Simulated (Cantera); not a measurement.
# Dilute partial oxidation

A perfectly stirred reactor is fed with C₂H₆ : O₂ : N₂ = 0.0086 : 0.037 : 1 (molar parts), equivalence ratio 0.81, at 0.850 bar; it is held at 1573 K, and followed from long to short residence time.

Computed with Cantera and GRI-Mech 3.0 (53 species, 325 reactions). The temperature is held fixed by assumption; the heat of reaction is taken as removed at once.

```
τ (s)    x C₂H₆     x O₂    x HO₂     x NO    x CH₃       x H
------  -------  -------  -------  -------  -------  --------
1.9     1.87e-7  0.00660  2.06e-7  1.04e-5  5.51e-8   8.58e-6
0.88    3.07e-7  0.00663  3.10e-7  1.04e-5  9.05e-8   1.74e-5
0.42    4.87e-7  0.00668  4.43e-7  1.05e-5  1.52e-7   3.39e-5
0.20    7.62e-7  0.00676  6.04e-7  1.10e-5  2.64e-7   6.47e-5
0.093   1.20e-6  0.00690  7.94e-7  1.23e-5  4.77e-7  0.000122
0.044   1.85e-6  0.00709  9.93e-7  1.39e-5  8.54e-7  0.000219
0.021   2.86e-6  0.00737  1.20e-6  1.51e-5  1.51e-6  0.000372
0.0099  4.49e-6  0.00776  1.43e-6  1.55e-5  2.66e-6  0.000603
0.0047  7.19e-6  0.00829  1.69e-6  1.47e-5  4.67e-6  0.000912
0.0022  1.22e-5  0.00902  2.05e-6  1.30e-5  8.48e-6   0.00127
```
x: mole fraction; the columns are a selection and need not sum to one.
